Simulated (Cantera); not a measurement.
A closed system holds: 1 mol Ti, 0.14 mol O2, 45 mol N2, at 377 °C and 11.0 mbar.

Equilibrium computed with Cantera from the NASA thermochemical tables; the gas is ideal and each condensed phase is pure. Candidate condensed phases: Ti, TiN, TiO, TiO2, Ti2O3, Ti3O5, Ti4O7; 12 gas species. TiN: taken at fixed stoichiometry. Equilibrium is a limit: real reactors are often held back by kinetics, nucleation or transport.

Base state: N2 1.00 (mole fractions); condensed: TiN(s) + TiO2(rutile).

Problem. What changes in the equilibrium state with this change: temperature from 377 °C to 1675 °C?

Solution. 
```
species            before    after
-----------------  ------  -------
N2                   1.00    1.000
TiO                 <1e-9  1.46e-5
TiN(s), mol         0.860    0.813
TiO2(rutile), mol   0.140        0
Ti2O3(s), mol           0   0.0931
```
Mutual solubility and eutectic melting of coexisting phases are not modelled.
